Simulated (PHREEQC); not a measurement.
PHREEQC input (ion-association model, wateq4f.dat):

```
SOLUTION 1
  temp 25
  units mg/L
  pH 2.63
  pe 12.8
  Na 35.1
  K 18.2
  Ca 830
  Mg 41
  Cl 383
  S(6) 1990 as SO4
  N(5) 0.19 as NO3
  Li 1.49
  Zn 16.7
END
```

Output:

```
Initial solution 1.

-----------------------------Solution composition------------------------------

	Elements           Molality       Moles

	Ca                2.078e-02   2.078e-02
	Cl                1.084e-02   1.084e-02
	K                 4.670e-04   4.670e-04
	Li                2.154e-04   2.154e-04
	Mg                1.692e-03   1.692e-03
	N(5)              3.074e-06   3.074e-06
	Na                1.532e-03   1.532e-03
	S(6)              2.078e-02   2.078e-02
	Zn                2.563e-04   2.563e-04

----------------------------Description of solution----------------------------

                                       pH  =   2.630
                                       pe  =  12.800
                        Activity of water  =   0.999
                 Ionic strength (mol/kgw)  =   6.380e-02
                       Mass of water (kg)  =   1.000e+00
                 Total alkalinity (eq/kg)  =  -4.352e-03
                       Temperature (°C)  =  25.00
                  Electrical balance (eq)  =  -3.929e-04
 Percent error, 100*(Cat-|An|)/(Cat+|An|)  =  -0.54
                               Iterations  =   6
                                  Total H  = 1.110168e+02
                                  Total O  = 5.558936e+01

----------------------------Distribution of species----------------------------

                                               Log       Log       Log    mole V
   Species          Molality    Activity  Molality  Activity     Gamma  cm³/mol

   H+              2.778e-03   2.344e-03    -2.556    -2.630    -0.074      0.00
   OH-             5.369e-12   4.267e-12   -11.270   -11.370    -0.100     (0)
   H2O             5.551e+01   9.991e-01     1.744    -0.000     0.000     18.07
Ca            2.078e-02
   Ca+2            1.425e-02   6.311e-03    -1.846    -2.200    -0.354     (0)
   CaSO4           6.418e-03   6.513e-03    -2.193    -2.186     0.006     (0)
   CaHSO4+         1.108e-04   8.944e-05    -3.955    -4.048    -0.093     (0)
   CaOH+           5.442e-13   4.464e-13   -12.264   -12.350    -0.086     (0)
Cl            1.084e-02
   Cl-             1.084e-02   8.630e-03    -1.965    -2.064    -0.099     (0)
   ZnCl+           2.094e-06   1.676e-06    -5.679    -5.776    -0.097     (0)
   ZnCl2           1.493e-08   1.515e-08    -7.826    -7.820     0.006     (0)
   ZnCl3-          1.833e-10   1.467e-10    -9.737    -9.834    -0.097     (0)
   ZnOHCl          8.661e-12   8.789e-12   -11.062   -11.056     0.006     (0)
   ZnCl4-2         1.468e-12   6.345e-13   -11.833   -12.198    -0.364     (0)
H(0)          1.926e-34
   H2              9.630e-35   9.772e-35   -34.016   -34.010     0.006     (0)
K             4.670e-04
   K+              4.510e-04   3.592e-04    -3.346    -3.445    -0.099     (0)
   KSO4-           1.602e-05   1.305e-05    -4.795    -4.884    -0.089     (0)
Li            2.154e-04
   Li+             2.106e-04   1.728e-04    -3.676    -3.762    -0.086     (0)
   LiSO4-          4.811e-06   3.901e-06    -5.318    -5.409    -0.091     (0)
Mg            1.692e-03
   Mg+2            1.095e-03   4.994e-04    -2.960    -3.302    -0.341     (0)
   MgSO4           5.967e-04   6.055e-04    -3.224    -3.218     0.006     (0)
   MgOH+           9.371e-13   7.729e-13   -12.028   -12.112    -0.084     (0)
N(5)          3.074e-06
   NO3-            3.074e-06   2.424e-06    -5.512    -5.615    -0.103     (0)
Na            1.532e-03
   Na+             1.493e-03   1.208e-03    -2.826    -2.918    -0.092     (0)
   NaSO4-          3.845e-05   3.132e-05    -4.415    -4.504    -0.089     (0)
O(0)          8.588e-25
   O2              4.294e-25   4.357e-25   -24.367   -24.361     0.006     (0)
S(6)          2.078e-02
   SO4-2           1.203e-02   5.172e-03    -1.920    -2.286    -0.367     (0)
   CaSO4           6.418e-03   6.513e-03    -2.193    -2.186     0.006     (0)
   HSO4-           1.463e-03   1.179e-03    -2.835    -2.929    -0.094     (0)
   MgSO4           5.967e-04   6.055e-04    -3.224    -3.218     0.006     (0)
   CaHSO4+         1.108e-04   8.944e-05    -3.955    -4.048    -0.093     (0)
   ZnSO4           8.621e-05   8.748e-05    -4.064    -4.058     0.006     (0)
   NaSO4-          3.845e-05   3.132e-05    -4.415    -4.504    -0.089     (0)
   KSO4-           1.602e-05   1.305e-05    -4.795    -4.884    -0.089     (0)
   Zn(SO4)2-2      8.668e-06   3.678e-06    -5.062    -5.434    -0.372     (0)
   LiSO4-          4.811e-06   3.901e-06    -5.318    -5.409    -0.091     (0)
Zn            2.563e-04
   Zn+2            1.593e-04   7.216e-05    -3.798    -4.142    -0.344     (0)
   ZnSO4           8.621e-05   8.748e-05    -4.064    -4.058     0.006     (0)
   Zn(SO4)2-2      8.668e-06   3.678e-06    -5.062    -5.434    -0.372     (0)
   ZnCl+           2.094e-06   1.676e-06    -5.679    -5.776    -0.097     (0)
   ZnCl2           1.493e-08   1.515e-08    -7.826    -7.820     0.006     (0)
   ZnCl3-          1.833e-10   1.467e-10    -9.737    -9.834    -0.097     (0)
   ZnOH+           4.178e-11   3.372e-11   -10.379   -10.472    -0.093     (0)
   ZnOHCl          8.661e-12   8.789e-12   -11.062   -11.056     0.006     (0)
   ZnCl4-2         1.468e-12   6.345e-13   -11.833   -12.198    -0.364     (0)
   Zn(OH)2         1.626e-16   1.650e-16   -15.789   -15.782     0.006     (0)
   Zn(OH)3-        2.756e-25   2.224e-25   -24.560   -24.653    -0.093     (0)
   Zn(OH)4-2       3.541e-35   1.502e-35   -34.451   -34.823    -0.372     (0)

------------------------------Saturation indices-------------------------------

  Phase               SI** log IAP   log K(298 K,   1 atm)

  Bianchite        -4.67     -6.43   -1.76  ZnSO4:6H2O
  Brucite         -14.88      1.96   16.84  Mg(OH)2
  Epsomite         -3.45     -5.59   -2.14  MgSO4:7H2O
  Goslarite        -4.47     -6.43   -1.96  ZnSO4:7H2O
  Gypsum            0.09     -4.49   -4.58  CaSO4:2H2O
  H2(g)           -30.86    -34.01   -3.15  H2
  H2O(g)           -1.51     -0.00    1.51  H2O
  Halite           -6.56     -4.98    1.58  NaCl
  Mirabilite       -7.01     -8.13   -1.11  Na2SO4:10H2O
  O2(g)           -21.47    -24.36   -2.89  O2
  Portlandite     -19.74      3.06   22.80  Ca(OH)2
  Thenardite       -7.94     -8.12   -0.18  Na2SO4
  Zincite(c)      -10.02      1.12   11.14  ZnO
  Zincosite        -9.44     -6.43    3.01  ZnSO4
  Zn(NO3)2:6H2O   -18.81    -15.37    3.44  Zn(NO3)2:6H2O
  Zn(OH)2-a       -11.33      1.12   12.45  Zn(OH)2
  Zn(OH)2-b       -10.63      1.12   11.75  Zn(OH)2
  Zn(OH)2-c       -11.08      1.12   12.20  Zn(OH)2
  Zn(OH)2-e       -10.38      1.12   11.50  Zn(OH)2
  Zn(OH)2-g       -10.59      1.12   11.71  Zn(OH)2
  Zn2(OH)2SO4     -12.81     -5.31    7.50  Zn2(OH)2SO4
  Zn2(OH)3Cl      -17.66     -2.46   15.20  Zn2(OH)3Cl
  Zn3O(SO4)2      -30.76    -11.74   19.02  ZnO:2ZnSO4
  Zn4(OH)6SO4     -31.48     -3.08   28.40  Zn4(OH)6SO4
  Zn5(OH)8Cl2     -42.30     -3.80   38.50  Zn5(OH)8Cl2
  ZnCl2           -15.30     -8.27    7.03  ZnCl2
  ZnMetal         -55.50    -29.74   25.76  Zn
  ZnO(a)          -10.19      1.12   11.31  ZnO
  ZnSO4:H2O        -5.86     -6.43   -0.57  ZnSO4:H2O

**For a gas, SI = log10(fugacity). Fugacity = pressure * phi / 1 atm.
  For ideal gases, phi = 1.
```

This is a speciation only: nothing precipitates in the calculation. The solution is supersaturated, for example in Gypsum, so a real one may precipitate; this is no full list. Complexes and solids missing from the database can't appear. Rows of some solids may be left out of the saturation table.
